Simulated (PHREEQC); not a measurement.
Make-up at 20 °C: 4.4 mmol/kgw CdSO4, 34 mmol/kgw Na2SO4 and 0.048 mmol/kgw NiCl2. Closed to the air; pH follows from the charge balance.

The numbers come from PHREEQC with the ion-association model, wateq4f.dat.

Problem. Give the saturation index SI = log(IAP/K) of Ni(OH)2 (Ni(OH)2), Mirabilite (Na2SO4:10H2O), Cd(OH)2 (Cd(OH)2), Morenosite (NiSO4:7H2O), CdOHCl (CdOHCl), before anything precipitates. Which could form?

Solution. Ni(OH)2 -1.78; Mirabilite -3.18; Cd(OH)2 -3.22; Morenosite -4.54; CdOHCl -4.16. All of them are undersaturated. (pH 6.82.)

A positive SI says that a solid can form, not how fast.
